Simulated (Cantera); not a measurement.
## Ignition delay

Mixture: C2H4 : O2 : N2 = 1 : 5.17 : 19.4 (molar parts), equivalence ratio 0.58, at 500000 Pa, adiabatic and at constant volume. Ignition delay is the time to a rise of 400 K.

Cantera simulation using GRI-Mech 3.0 (53 species, 325 reactions); the numbers are that mechanism's predictions, not measurements. GRI-Mech 3.0 was tuned for natural gas; its chemistry of ethylene as a main component is partial and can be far from experiment.

```tsv
T0 (K)	delay (ms)
1000	131
1100	10.5
1200	0.687
1300	0.0696
1400	0.0191
1500	0.00961
1600	0.00596
1700	0.00410
1800	0.00300
```

| Property | Value |
|---|---|
| apparent activation energy between 1600 and 1800 K | 82 kJ/mol |
